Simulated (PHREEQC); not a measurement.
Part of a PHREEQC output (ion-association model, wateq4f.dat) (species under 1e-09 mol/kgw left out):

```
Initial solution 1.

-----------------------------Solution composition------------------------------

	Elements           Molality       Moles

	Cu(2)             1.900e-01   1.900e-01
	S(6)              1.979e-01   1.979e-01

----------------------------Description of solution----------------------------

                                       pH  =   2.399      Charge balance
                                       pe  =   4.000
                        Activity of water  =   0.995
                 Ionic strength (mol/kgw)  =   3.746e-01
                       Mass of water (kg)  =   1.000e+00
                 Total alkalinity (eq/kg)  =  -1.580e-02
                       Temperature (°C)  =  20.00
                  Electrical balance (eq)  =  -6.107e-10
 Percent error, 100*(Cat-|An|)/(Cat+|An|)  =  -0.00
                               Iterations  =   8
                                  Total H  = 1.110282e+02
                                  Total O  = 5.629782e+01

----------------------------Distribution of species----------------------------

                                               Log       Log       Log    mole V
   Species          Molality    Activity  Molality  Activity     Gamma  cm³/mol

   H+              5.145e-03   3.990e-03    -2.289    -2.399    -0.110      0.00
   H2O             5.551e+01   9.950e-01     1.744    -0.002     0.000     18.05
Cu(2)         1.900e-01
   CuSO4           9.695e-02   1.057e-01    -1.013    -0.976     0.037     (0)
   Cu+2            9.305e-02   2.551e-02    -1.031    -1.593    -0.562     (0)
   CuOH+           9.448e-08   6.362e-08    -7.025    -7.196    -0.172     (0)
   Cu2(OH)2+2      3.712e-09   1.069e-09    -8.430    -8.971    -0.541     (0)
S(6)          1.979e-01
   CuSO4           9.695e-02   1.057e-01    -1.013    -0.976     0.037     (0)
   SO4-2           9.030e-02   2.101e-02    -1.044    -1.678    -0.633     (0)
   HSO4-           1.066e-02   7.326e-03    -1.972    -2.135    -0.163     (0)

------------------------------Saturation indices-------------------------------

  Phase               SI** log IAP   log K(293 K,   1 atm)

  Antlerite        -5.16      3.13    8.29  Cu3(OH)4SO4
  Brochantite      -9.01      6.33   15.34  Cu4(OH)6SO4
  Chalcanthite     -0.62     -3.28   -2.66  CuSO4:5H2O
  Cu(OH)2          -5.63      3.20    8.83  Cu(OH)2
  CuOCuSO4        -12.04     -0.07   11.97  CuO:CuSO4
  CuSO4            -6.51     -3.27    3.24  CuSO4
  H2(g)           -12.80    -15.93   -3.13  H2
  H2O(g)           -1.64     -0.00    1.64  H2O
  Langite         -10.96      6.33   17.29  Cu4(OH)6SO4:H2O
  O2(g)           -59.32    -62.17   -2.85  O2
  Tenorite         -4.61      3.20    7.81  CuO

**For a gas, SI = log10(fugacity). Fugacity = pressure * phi / 1 atm.
  For ideal gases, phi = 1.
```

Problem. What share of the Cu does its main species hold, and what mean charge does dissolved Cu carry?

Solution. CuSO4 holds 51 % of the Cu; over all its species the charge per Cu is 0.98.

No solid was allowed to form. Rows of some solids may be left out of the saturation table. The pe isn't typed and stays at its default of 4, so the indices of metals, sulfur and redox gases mean little.
